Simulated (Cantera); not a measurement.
What does this Cantera script print?

```python
import numpy as np
import cantera as ct

gas_names = [...]  # 118 gases of nasa_gas.yaml made of C, Cl, F, H
cond_names = """
    C(gr) C6H6(L) C7H8(L) C8H18(L),n-octa
""".split()


# ... load() reads the species with a 1 bar reference pressure and builds the phases ...
atoms = {
    'C2F6': {'C': 2, 'F': 6},
    'HCl': {'H': 1, 'CL': 1},
}
top_T = {'C(gr)': 4500}  # K; cautious upper limits of use, not melting points


# ... equilibrate(T, P, feed) seeds the gas with the atoms and calls Mixture.equilibrate('TP', solver="vcs", rtol=1e-11, max_steps=5000) ...
results = []
feed = {'C2F6': 1, 'HCl': 1.1}  # mol
T = 2450  # K
P = 6600  # Pa
mix = equilibrate(T, P, feed)
results.append((T, P, feed, dict(zip(mix.species_names, mix.species_moles))))
x = sorted(zip(gas.X, gas.species_names), reverse=True)
print(f"T = {T:g} K  P = {P:g} Pa  gas = {mix.phase_moles(0):.4g} mol")
print("   x: " + "  ".join(f"{s} {v:.3e}" for v, s in x if v > 1e-06))
print("   condensed (mol): " + ("  ".join(f"{mix.phase(i).name} {mix.phase_moles(i):.4g}"
      for i in range(1, mix.n_phases) if mix.phase_moles(i) > 1e-12) or "none"))
```

Result:

```
T = 2450 K  P = 6600 Pa  gas = 4.588 mol
   x: CF2 2.629e-01  HF 2.388e-01  CL 2.373e-01  F 1.566e-01  CF4 8.705e-02  CF3 1.088e-02  CF 4.370e-03  HCL 9.327e-04  CLF 4.504e-04  CL2 4.080e-04  CCLF3 2.009e-04  C2F2 2.188e-05  H 1.706e-05  C2F4 1.101e-05  C3 3.403e-06  CHF3 3.179e-06  C2CL2 2.751e-06  C 1.250e-06  F2 1.162e-06
   condensed (mol): C(gr) 0.3228
```

These are equilibrium values from Cantera (NASA tables, ideal gas, pure condensed phases), not measurements of a reactor. The feed counts by its element totals alone. The tables' values for C2F4 are old estimates; treat these amounts as uncertain. Gases not in the tables: C2F6 and larger saturated fluorocarbons.
